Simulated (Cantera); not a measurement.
# Adiabatic ignition

An adiabatic, constant-volume homogeneous reactor starts with 19.5 % CH3OH, 14.6 % O2, 54.9 % N2, 7.98 % H2O, 3.11 % H2, equivalence ratio 2.1, at 1625 K and 750 Torr.

Computed with Cantera and GRI-Mech 3.0 (53 species, 325 reactions). GRI-Mech 3.0 was tuned for natural gas; its chemistry of methanol as a main component is partial and can be far from experiment.

```csv
t (s),T (K),P (bar),x CH3OH,x O2,x H2O,x CH2CO,x C2H6,x HCO,x H2O2
4.00e-6,1625,1.00,0.194,0.145,0.0800,6.33e-11,1.26e-7,6.49e-8,8.35e-6
9.87e-6,1625,1.00,0.192,0.144,0.0806,8.41e-10,5.88e-7,5.49e-7,7.32e-5
2.43e-5,1643,1.02,0.177,0.137,0.0872,3.56e-8,1.02e-6,1.36e-5,0.000582
6.00e-5,2556,2.02,<1e-12,0.00227,0.233,<1e-12,<1e-12,8.16e-7,1.87e-7
0.000148,2772,2.16,<1e-12,0.000777,0.248,<1e-12,<1e-12,5.09e-7,1.24e-7
0.000365,2784,2.17,<1e-12,0.000691,0.248,<1e-12,<1e-12,4.92e-7,1.17e-7
0.000900,2782,2.16,<1e-12,0.000673,0.248,<1e-12,<1e-12,4.89e-7,1.15e-7
0.00222,2780,2.16,<1e-12,0.000657,0.248,<1e-12,<1e-12,4.87e-7,1.13e-7
0.00548,2779,2.16,<1e-12,0.000654,0.248,<1e-12,<1e-12,4.87e-7,1.13e-7
0.0135,2779,2.16,<1e-12,0.000654,0.248,<1e-12,<1e-12,4.87e-7,1.13e-7
0.0333,2779,2.16,<1e-12,0.000654,0.248,<1e-12,<1e-12,4.87e-7,1.13e-7
0.0822,2779,2.16,<1e-12,0.000654,0.248,<1e-12,<1e-12,4.87e-7,1.13e-7
0.203,2779,2.16,<1e-12,0.000654,0.248,<1e-12,<1e-12,4.87e-7,1.13e-7
0.500,2779,2.16,<1e-12,0.000654,0.248,<1e-12,<1e-12,4.87e-7,1.13e-7
```
x: mole fraction; the columns are a selection and need not sum to one.

- time of steepest temperature rise = 42.6 µs
- temperature at 0.500 s = 2779 K
- equilibrium temperature = 2779 K
- x(CH3OH) at 0.500 s = <1e-12 (gas-phase equilibrium <1e-12)
- x(O2) at 0.500 s = 0.000654 (gas-phase equilibrium 0.000654)
- x(H2O) at 0.500 s = 0.248 (gas-phase equilibrium 0.248)
